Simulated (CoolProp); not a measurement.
A single-stage vapour-compression cycle with the fluid: evaporating at 204.15 K (dew point), condensing at 259.15 K (bubble point), superheat 5 K, subcooling 8 K, compressor efficiency 0.65, no pressure losses. The same conditions are run with several fluids, on thermodynamics alone (safety and materials aside).

The numbers come from the reference Helmholtz-energy equation of state of each fluid (nitrous oxide: Lemmon 2006; R1123: Akasaka 2020; R13: Platzer 1990; propane: Lemmon 2009; CH3F (R41): Lemmon 2006; fluoroethane (R161): Wu 2012) in CoolProp. The equations of Platzer and Polt are older, rougher fits.

| fluid | cooling COP | pressure ratio | discharge temperature (K) | refrigerating effect (kJ/kg) | volumetric capacity (kJ/m³) |
|---|---|---|---|---|---|
| nitrous oxide | 1.84 | 7.48 | 384.5 | 269 | 2050 |
| R1123 | 1.98 | 10.6 | 326.7 | 173 | 556 |
| R13 | 1.87 | 7.21 | 310.5 | 99.8 | 1200 |
| propane | 2.05 | 11.7 | 325.1 | 353 | … |
| CH3F (R41) | 1.87 | … | 393.0 | 378 | … |
| fluoroethane (R161) | 2.02 | 14.5 | 363.5 | … | 190 |

Problem. Some entries are withheld; supply them.

Solution. 
- propane, volumetric capacity (kJ/m³): 235
- CH3F (R41), pressure ratio: 8.28
- CH3F (R41), volumetric capacity (kJ/m³): 1290
- fluoroethane (R161), refrigerating effect (kJ/kg): 370
